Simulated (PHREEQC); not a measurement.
Part of a PHREEQC output (ion-association model, phreeqc.dat) (species under 1e-09 mol/kgw left out):

```
Initial solution 1.

-----------------------------Solution composition------------------------------

	Elements           Molality       Moles

	C(4)              2.900e-03   2.900e-03
	Cl                5.800e-01   5.800e-01
	Mg                2.900e-01   2.900e-01
	Si                1.600e-04   1.600e-04

----------------------------Description of solution----------------------------

                                       pH  =   4.226      Charge balance
                                       pe  =   4.000
    Specific Conductance (µS/cm,  25°C)  = 41679
                        Density (g/cm³)  =   1.01945
                               Volume (L)  =   1.00815
                        Activity of water  =   0.985
                 Ionic strength (mol/kgw)  =   8.700e-01
                       Mass of water (kg)  =   1.000e+00
                 Total alkalinity (eq/kg)  =  -3.776e-17
                       Total CO2 (mol/kg)  =   2.900e-03
                       Temperature (°C)  =  25.00
                  Electrical balance (eq)  =  -2.418e-16
 Percent error, 100*(Cat-|An|)/(Cat+|An|)  =  -0.00
                               Iterations  =   7
                                  Total H  = 1.110132e+02
                                  Total O  = 5.551274e+01

----------------------------Distribution of species----------------------------

                                               Log       Log       Log    mole V
   Species          Molality    Activity  Molality  Activity     Gamma  cm³/mol

   H+              7.955e-05   5.944e-05    -4.099    -4.226    -0.127      0.00
   H2O             5.551e+01   9.852e-01     1.744    -0.006     0.000     18.07
C(4)          2.900e-03
   CO2             2.820e-03   3.446e-03    -2.550    -2.463     0.087     34.43
   MgHCO3+         4.116e-05   2.516e-05    -4.385    -4.599    -0.214      5.84
   HCO3-           3.838e-05   2.540e-05    -4.416    -4.595    -0.179     27.54
   (CO2)2          1.784e-07   2.179e-07    -6.749    -6.662     0.087     68.87
   MgCO3           1.325e-09   1.619e-09    -8.878    -8.791     0.087    -17.09
Cl            5.800e-01
   Cl-             5.800e-01   3.573e-01    -0.237    -0.447    -0.210     18.89
Mg            2.900e-01
   Mg+2            2.900e-01   8.466e-02    -0.538    -1.072    -0.535    -20.27
   MgHCO3+         4.116e-05   2.516e-05    -4.385    -4.599    -0.214      5.84
   MgOH+           7.348e-09   5.095e-09    -8.134    -8.293    -0.159     (0)
   MgCO3           1.325e-09   1.619e-09    -8.878    -8.791     0.087    -17.09
Si            1.600e-04
   H4SiO4          1.600e-04   1.955e-04    -3.796    -3.709     0.087     52.08

------------------------------Saturation indices-------------------------------

  Phase               SI** log IAP   log K(298 K,   1 atm)

  Chalcedony       -0.14     -3.70   -3.55  SiO2
  Chrysotile      -17.49     14.71   32.20  Mg3Si2O5(OH)4
  CO2(g)           -0.99     -2.46   -1.47  CO2
  H2(g)           -16.50    -19.60   -3.10  H2
  H2O(g)           -1.51     -0.01    1.50  H2O
  O2(g)           -50.30    -53.19   -2.89  O2
  Quartz            0.28     -3.70   -3.98  SiO2
  Sepiolite       -12.12      3.64   15.76  Mg2Si3O7.5OH:3H2O
  Sepiolite(d)    -15.02      3.64   18.66  Mg2Si3O7.5OH:3H2O
  SiO2(a)          -0.98     -3.70   -2.71  SiO2
  Talc            -14.07      7.33   21.40  Mg3Si4O10(OH)2

**For a gas, SI = log10(fugacity). Fugacity = pressure * phi / 1 atm.
  For ideal gases, phi = 1.
```

What share of the C does its main species hold, and what mean charge does dissolved C carry?

CO2 holds 97 % of the C; over all its species the charge per C is 0.00.

Precipitation was switched off in this run. The solution is supersaturated, for example in Quartz (slow to form), so a real one may precipitate; this is no full list. Caution: at this ionic strength the ion-association model is outside its range; a Pitzer model would be the better tool where its parameters exist. Species that the database lacks are ignored. Rows of some solids may be left out of the saturation table. The pe isn't typed and stays at its default of 4, so the indices of metals, sulfur and redox gases mean little.
